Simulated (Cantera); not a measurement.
Source: NASA polynomial tables (part measured, part estimated), evaluated in Cantera. Values are per mole of reaction as written; species without (g) are pure solids or liquids, kept so even where they would boil at 1 bar.

3 NH4Cl + 4 B → 3 BN + BCl3(g) + 12 H(g), with ΔH° = 2404.1 kJ and ΔS° = 1403.3 J/K at 300 K.

**Question.** How far is the shortcut ΔG° ≈ ΔH°(300 K) − T·ΔS°(300 K) from the full temperature-dependent value at 423, 473, 523, 573, 623, 673, 723, 773 K?

**Answer.** 
| T (K) | shortcut (kJ) | full (kJ) | difference (kJ) | difference in log10 K |
|---|---|---|---|---|
| 423 | 1810.5 | 1809.4 | 1.1 | -0.14 |
| 473 | 1740.3 | 1738.8 | 1.5 | -0.16 |
| 523 | 1670.1 | 1668.9 | 1.3 | -0.13 |
| 573 | 1600.0 | 1598.6 | 1.3 | -0.12 |
| 623 | 1529.8 | 1528.2 | 1.6 | -0.14 |
| 673 | 1459.6 | 1457.6 | 2.1 | -0.16 |
| 723 | 1389.5 | 1386.9 | 2.6 | -0.19 |
| 773 | 1319.3 | 1316.2 | 3.1 | -0.21 |
The shortcut ignores the heat-capacity change of the reaction.
